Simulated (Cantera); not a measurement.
# Dilute partial oxidation

An isothermal, constant-pressure homogeneous reactor starts with C2H4 : O2 : N2 = 0.024 : 0.015 : 1 (molar parts), equivalence ratio 4.8, at 1450 K and 1.48 atm.

Cantera simulation using GRI-Mech 3.0 (53 species, 325 reactions); the numbers are that mechanism's predictions, not measurements. GRI-Mech 3.0 was tuned for natural gas; its chemistry of ethylene as a main component is partial and can be far from experiment. GRI-Mech 3.0 stops at C3 and has no aromatics, soot or wall deposition, so with more carbon than oxygen in the feed, carbon stays in small species such as C2H2 where larger ones or solid carbon would form.

| t (s) | x C2H4 | x O2 | x NO | x HO2 | x CH2CO |
|---|---|---|---|---|---|
| 3.00e-6 | 0.0231 | 0.0144 | <1e-12 | 1.13e-10 | 2.96e-10 |
| 1.59e-5 | 0.0231 | 0.0144 | <1e-12 | 7.53e-9 | 1.91e-8 |
| 8.45e-5 | 0.0202 | 0.0128 | 9.41e-9 | 6.33e-5 | 0.000739 |
| 0.000448 | 0.00631 | 0.00297 | 1.45e-7 | 2.52e-6 | 0.000761 |
| 0.00238 | 0.00207 | 0.000944 | 8.30e-8 | 2.88e-7 | 0.000174 |
| 0.0126 | 0.000452 | 0.000279 | 5.32e-8 | 4.24e-8 | 3.58e-5 |
| 0.0669 | 0.000185 | 5.13e-5 | 3.99e-8 | 3.90e-9 | 5.52e-6 |
| 0.355 | 0.000170 | 1.52e-6 | 3.02e-8 | 7.69e-11 | 9.64e-7 |
| 1.88 | 0.000176 | <1e-12 | 1.07e-8 | <1e-12 | 7.84e-7 |
| 10.0 | 0.000188 | <1e-12 | 5.73e-10 | <1e-12 | 6.35e-7 |
x: mole fraction; the columns are a selection and need not sum to one.

Equilibrium at this temperature and pressure: C2H4 2.47e-5, O2 <1e-12, NO <1e-12, HO2 <1e-12, CH2CO 4.53e-9 (gas phase only).
